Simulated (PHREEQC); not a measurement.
Predominance of As at 25 °C: total As 0.003 mol/kgw, in an inert sodium salt; pH is set by adding NaOH or an inert acid, and the ionic strength runs from 0.11 to 0.27 mol/kgw over the map. No CO2 enters from the air. The second axis is pe, inside the stability field of water, with full redox equilibrium. Solids allowed: Arsenolite, As_native. Others were left out.  Each point names the form that holds most of the As.

The numbers come from PHREEQC with the ion-association model, wateq4f.dat.

Problem. Which form predominates at each of these points? (1) pH 5, pe -3 (Eh -0.18 V); (2) pH 7, pe -5 (Eh -0.30 V); (3) pH 4, pe 2 (Eh 0.12 V); (4) pH 5, pe 5 (Eh 0.30 V).

Solution. (1) As_native (solid); (2) As_native (solid); (3) H3AsO3 (aq); (4) H2AsO4-.

Phases and species missing from the database can't appear, and slow reactions may keep a real system off this map.
